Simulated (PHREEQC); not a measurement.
Consider water at 25 °C with 4.2 mol K2CO3 and 0.095 mol Na2SO4 per kg of water. Closed to the air; pH follows from the charge balance.

Equilibrium calculation in PHREEQC: Pitzer model, pitzer.dat.

Q: Give the saturation index SI = log(IAP/K) of Mirabilite (Na2SO4:10H2O), Arcanite (K2SO4), Glaserite (NaK3(SO4)2), Natron (Na2CO3:10H2O), Nahcolite (NaHCO3), Thenardite (Na2SO4), before anything precipitates. Which could form?

A: Mirabilite -5.18; Arcanite +0.78; Glaserite -0.43; Natron -3.04; Nahcolite -3.44; Thenardite -4.86. Supersaturated: Arcanite. (pH 12.95.)

In brines, pH and single-ion activities rest on the MacInnes convention.

A positive SI says that a solid can form, not how fast.
